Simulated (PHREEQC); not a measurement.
A PHREEQC input (ion-association model, wateq4f.dat):

```
SOLUTION 1
  temp 79
  units mg/L
  pH 6.25
  pe 10.8
  Na 0.554
  K 0.0169
  Ca 0.278
  Mg 0.0174
  Cl 0.404
  S(6) 0.0597 as SO4
  Alkalinity 1.78 as HCO3
  Pb 0.00221
  Ba 0.0558
  O(0) 0.000193
  Sr 0.00455
  Li 8.24e-05
END
USE solution 1
EQUILIBRIUM_PHASES 1
  CO2(g) 2.5 10
END
```

The run finishes without an error or a warning.

Its last state differs from that of the intended input:

```
quantity                    as run  intended
------------------------  --------  --------
pH                            2.88      6.19
ionic strength (mol/kgw)   0.00142   5.07e-5
HCO3- (mol/kgw)            0.00139   2.94e-5
Pb+2 (mol/kgw)             5.55e-9   9.60e-9
CaHCO3+ (mol/kgw)          1.47e-7   3.68e-9
CO3-2 (mol/kgw)           9.19e-11   3.54e-9
SI of Pb(OH)2 (Pb(OH)2)      -9.21     -2.22
SI of Barite (BaSO4)         -3.41     -3.10
```

One thing in the input isn't as intended. What explains the difference?

Several could match; the one computed here: The fault: the CO2 pressure typed with the wrong sign of its logarithm. The line should read `CO2(g) -2.5` where the input has `CO2(g) 2.5`.
